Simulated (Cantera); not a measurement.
Equilibrium for silicon oxide and oxynitride deposition: SiH4 + NO + N2

Input: 1 mol SiH4, 0.71 mol NO, a varied amount of N2, at 0.00133 bar.

Cantera equilibrium calculation (NASA polynomials, part measured and part estimated; ideal gas, pure solids and liquids). Candidate condensed phases: H2O, Si, SiO2, Si2N2O, Si3N4; 35 gas species. Mutual solubility and eutectic melting of coexisting phases are not modelled. The tables hold silica as quartz up to 1696 K and as liquid above; real silica turns to tridymite and cristobalite and melts near 1996 K. Rates play no part.

Stable condensed phases:

```
T in °C \ n(N2) in mol
          24  45  67  88 110 130 150 170 200
   1752    A   A   A   A   A   A   A   A   A
   1677    A   A   A   A   A   A   A   A   A
   1602    B   A   A   A   A   A   A   A   A
   1527    B   B   B   B   A   A   A   A   A
   1452    B   B   B   B   B   B   B   B   B
   1377    C   D   E   E   E   E   E   E   E
   1302    C   C   C   C   C   C   C   C   C
   1227    F   C   C   C   C   C   C   C   C
   1152    F   F   F   F   F   F   F   F   F
   1077    F   F   F   F   F   F   F   F   F
   1002    F   F   F   F   F   F   F   F   F
```

A: gas only; B: Si; C: Si2N2O; D: Si2N2O + Si3N4; E: Si3N4; F: SiO2 + Si2N2O.
